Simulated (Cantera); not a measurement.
# Counterflow diffusion flame

A counterflow diffusion flame at 101000 Pa, nozzles 20 mm apart: fuel side 100 % C₂H₄ at 375 K, oxidiser side 23.0 % O₂, 77.0 % N₂ at 550 K, fuel mass flux 1.1 times the oxidiser's; mixture-averaged transport, no radiation.

Computed with Cantera and GRI-Mech 3.0 (53 species, 325 reactions). GRI-Mech 3.0 was tuned for natural gas; its chemistry of ethylene as a main component is partial and can be far from experiment. GRI-Mech 3.0 has no aromatics or soot, which form on the fuel side of real flames. The maximum strain rate includes the flame's own expansion and is several times the mean.

```tsv
oxidiser flux (kg/m²/s)	max strain (1/s)	mean strain (1/s)	T max (K)	peak x OH	peak x H	peak x NO	peak x CO	peak x C₂H₂
0.25	227	34.6	2338	0.0116	0.00623	0.000618	0.121	0.0966
0.4	348	55.3	2314	0.0116	0.00672	0.000561	0.118	0.0957
0.62	522	85.8	2292	0.0115	0.00720	0.000517	0.115	0.0947
0.97	789	134	2272	0.0114	0.00772	0.000473	0.113	0.0942
1.5	1180	207	2249	0.0112	0.00822	0.000423	0.110	0.0929
2.4	1820	332	2217	0.0108	0.00865	0.000358	0.108	0.0908
3.7	2710	512	2183	0.0103	0.00896	0.000292	0.107	0.0881
5.8	4080	802	2140	0.00959	0.00913	0.000220	0.107	0.0838
```
x: mole fraction; the columns are a selection and need not sum to one.
